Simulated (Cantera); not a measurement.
What does this Cantera script print?

```python
import numpy as np
import cantera as ct

gas_names = """
    C CF CF2 CF3 CF4 CH CHF3 CH2 CH2F2 CH3 CH3F CH4 C2 C2F2 C2F4 C2H C2HF C2H2,acetylene C2H2,vinylidene
    C2H3,vinyl C2H4 C2H5 C2H6 C3 C3H3,propargyl C3H4,allene C3H4,propyne C3H4,cyclo- C3H5,allyl
    C3H6,propylene C3H6,cyclo- C3H7,n-propyl C3H7,i-propyl C3H8 C4 C4H2 C4H4,1,3-cyclo- C4H6,butadiene
    C4H6,2-butyne C4H6,cyclo- C4H8,1-butene C4H8,cis2-buten C4H8,tr2-butene C4H8,isobutene C4H8,cyclo-
    C4H9,n-butyl C4H9,i-butyl C4H9,s-butyl C4H9,t-butyl C4H10,isobutane C4H10,n-butane C5 C5H6,1,3cyclo-
    C5H8,cyclo- C5H10,1-pentene C5H10,cyclo- C5H11,pentyl C5H11,t-pentyl C5H12,n-pentane C5H12,i-pentane
    CH3C(CH3)2CH3 C6H2 C6H5,phenyl C6H6 C6H10,cyclo- C6H12,1-hexene C6H12,cyclo- C6H13,n-hexyl
    C7H7,benzyl C7H8 C7H14,1-heptene C7H15,n-heptyl C7H16,n-heptane C8H8,styrene C8H10,ethylbenz
    C8H16,1-octene C8H17,n-octyl C8H18,isooctane C8H18,n-octane C9H19,n-nonyl C10H8,naphthale
    C10H21,n-decyl C12H9,o-bipheny C12H10,bipheny F F2 H HF H2 H2F2 H3F3 H4F4 H5F5 H6F6 H7F7
""".split()
cond_names = """
    C(gr) C6H6(L) C7H8(L) C8H18(L),n-octa
""".split()


def load(file, names, dense=False):
    # The tables refer to 1 bar. Condensed volumes are neglected.
    table = {s.name: s for s in ct.Species.list_from_file(file)}
    out = []
    for n in names:
        d = dict(table[n].input_data)
        d["thermo"] = dict(d["thermo"], **{"reference-pressure": 1e5})
        if dense:
            d["equation-of-state"] = {"model": "constant-volume", "density": "1e6 g/cm^3"}
        out.append(ct.Species.from_dict(d))
    return out


gas = ct.Solution(thermo="ideal-gas", species=load("nasa_gas.yaml", gas_names))
cond = {s.name: ct.Solution(thermo="fixed-stoichiometry", species=[s], name=s.name)
        for s in load("nasa_condensed.yaml", cond_names, dense=True)}
atoms = {
    'C2F6': {'C': 2, 'F': 6},
    'H2': {'H': 2},
}
top_T = {'C(gr)': 4500}  # K; cautious upper limits of use, not melting points


def equilibrate(T, P, feed):
    n = {}
    for name, mol in feed.items():
        for a, k in atoms[name].items():
            n[a] = n.get(a, 0.0) + k * mol
    gas.TPX = T, P, n
    mass = sum(n.values()) * gas.mean_molecular_weight
    gas.equilibrate("TP")
    valid = [c for c in cond.values() if c.min_temp <= T <= top_T.get(c.name, c.max_temp)]
    mix = ct.Mixture([(gas, mass / gas.mean_molecular_weight)] + [(c, 0.0) for c in valid])
    mix.T, mix.P = T, P
    mix.equilibrate("TP", solver="vcs", rtol=1e-11, max_steps=5000)
    return mix


results = []
feed = {'C2F6': 1, 'H2': 7.8}  # mol
P = 51  # Pa
for T in [925, 1075, 1225, 1375, 1525, 1675, 1825, 1975, 2125, 2275]:
    mix = equilibrate(T, P, feed)
    results.append((T, P, feed, dict(zip(mix.species_names, mix.species_moles))))

top = {s: max(r[3][s] / sum(r[3][g] for g in gas_names) for r in results) for s in gas_names}
cols = sorted((s for s in top if top[s] > 0.0001), key=lambda s: -top[s])[:8]
seen = [c for c in cond_names if any(r[3].get(c, 0) > 1e-12 for r in results)]
print("log10 of partial pressures in bar; condensed amounts in mol")
print(f"{'T/K':>10s}" + "".join(f"{s[:9]:>10s}" for s in cols + seen))
for T, P, feed, n in results:
    ng = sum(n[g] for g in gas_names)
    print(f"{T:10.4g}" + "".join(f"{np.log10(max(n[s] / ng * P / 1e5, 1e-99)):10.3f}" for s in cols)
          + "".join(f"{n.get(c, 0):10.4g}" for c in seen))
```

Output:

```
log10 of partial pressures in bar; condensed amounts in mol
       T/K        HF        H2         H C2H2,acet         F     C(gr)
       925    -3.548    -3.645   -11.407   -13.541   -18.789         2
      1075    -3.548    -3.645    -9.656   -11.768   -15.976         2
      1225    -3.548    -3.645    -8.329   -10.434   -13.847         2
      1375    -3.548    -3.645    -7.287    -9.395   -12.179         2
      1525    -3.548    -3.645    -6.449    -8.563   -10.836         2
      1675    -3.548    -3.647    -5.759    -7.883    -9.730     1.999
      1825    -3.551    -3.654    -5.183    -7.322    -8.804     1.998
      1975    -3.556    -3.673    -4.701    -6.861    -8.014     1.994
      2125    -3.570    -3.721    -4.300    -6.497    -7.328     1.986
      2275    -3.595    -3.822    -3.982    -6.241    -6.715     1.971
```

Cantera equilibrium calculation (NASA polynomials, part measured and part estimated; ideal gas, pure solids and liquids). The feed counts by its element totals alone.
